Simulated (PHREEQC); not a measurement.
PHREEQC input (Pitzer model, pitzer.dat):

```
SOLUTION 1
  temp 25
  units mol/kgw
  pH 7 charge
  Cl 3.54
  K 0.68
  Ca 0.88
  Na 1.1
END
```

Output (species under 1e-12 mol/kgw left out):

```
Initial solution 1.

-----------------------------Solution composition------------------------------

	Elements           Molality       Moles

	Ca                8.800e-01   8.800e-01
	Cl                3.540e+00   3.540e+00
	K                 6.800e-01   6.800e-01
	Na                1.100e+00   1.100e+00

----------------------------Description of solution----------------------------

                                       pH  =   6.395      Charge balance
                                       pe  =   4.000
    Specific Conductance (µS/cm,  25°C)  = 160765
                        Density (g/cm³)  =   1.13457
                               Volume (L)  =   1.06881
                        Activity of water  =   0.882
                 Ionic strength (mol/kgw)  =   4.420e+00
                       Mass of water (kg)  =   1.000e+00
                 Total alkalinity (eq/kg)  =   4.757e-16
                       Temperature (°C)  =  25.00
                  Electrical balance (eq)  =  -4.391e-14
 Percent error, 100*(Cat-|An|)/(Cat+|An|)  =  -0.00
                               Iterations  =   6
                         Gamma iterations  =   4
                      Osmotic coefficient  =   1.12531
                         Density of water  =   0.99704
                                  Total H  = 1.110124e+02
                                  Total O  = 5.550622e+01

----------------------------Distribution of species----------------------------

                                                    MacInnes  MacInnes
                                MacInnes       Log       Log       Log    mole V
   Species          Molality    Activity  Molality  Activity     Gamma  cm³/mol

   OH-             1.703e-07   2.218e-08    -6.769    -7.654    -0.885      2.66
   H+              1.703e-07   4.024e-07    -6.769    -6.395     0.374      0.00
   H2O             5.551e+01   8.819e-01     1.744    -0.055     0.000     18.07
Ca            8.800e-01
   Ca+2            8.800e-01   5.690e-01    -0.056    -0.245    -0.189    -14.90
Cl            3.540e+00
   Cl-             3.540e+00   2.065e+00     0.549     0.315    -0.234     19.84
K             6.800e-01
   K+              6.800e-01   4.503e-01    -0.167    -0.347    -0.179     11.43
Na            1.100e+00
   Na+             1.100e+00   1.179e+00     0.041     0.072     0.030      0.88

------------------------------Saturation indices-------------------------------

  Phase               SI** log IAP   log K(298 K,   1 atm)

  H2O(g)           -1.56     -0.05    1.50  H2O
  Halite           -1.20      0.39    1.58  NaCl
  Portlandite     -10.36    -15.55   -5.19  Ca(OH)2
  Sylvite          -0.93     -0.03    0.90  KCl

**For a gas, SI = log10(fugacity). Fugacity = pressure * phi / 1 atm.
  For ideal gases, phi = 1.
```

This is a speciation only: nothing precipitates in the calculation. Species that the database lacks are ignored. Rows of some solids may be left out of the saturation table. The pe isn't typed and stays at its default of 4, so the indices of metals, sulfur and redox gases mean little.
